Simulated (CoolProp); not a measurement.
A single-stage vapour-compression cycle with the fluid: evaporating at 300.15 K (dew point), condensing at 341.15 K (bubble point), superheat 2 K, subcooling 0 K, compressor efficiency 0.6, no pressure losses. The same conditions are run with several fluids, on thermodynamics alone (safety and materials aside).

Computed with CoolProp (reference Helmholtz-energy equation of state of each fluid (diethyl ether: Thol 2014; R245fa: Akasaka 2015; neopentane: Lemmon 2006; isobutane: Bücker 2006; R141b: Lemmon 2006; tetrahydrofuran: Fiedler 2023)).

Task: Rank diethyl ether, R245fa, neopentane, isobutane, R141b, tetrahydrofuran by cooling COP, highest first.

Result: tetrahydrofuran (3.95), R141b (3.81), diethyl ether (3.65), R245fa (3.54), neopentane (3.41), isobutane (3.38)

| fluid | pressure ratio | discharge temperature (K) | refrigerating effect (kJ/kg) | volumetric capacity (kJ/m³) |
|---|---|---|---|---|
| diethyl ether | 3.78 | 349.2 | 269 | 635 |
| R245fa | 3.61 | 350.8 | 135 | 1220 |
| neopentane | 3.06 | 341.8 | 204 | 1150 |
| isobutane | 2.80 | 348.8 | 224 | 2140 |
| R141b | 3.64 | 363.8 | 178 | 725 |
| tetrahydrofuran | 4.59 | 379.7 | 372 | 254 |
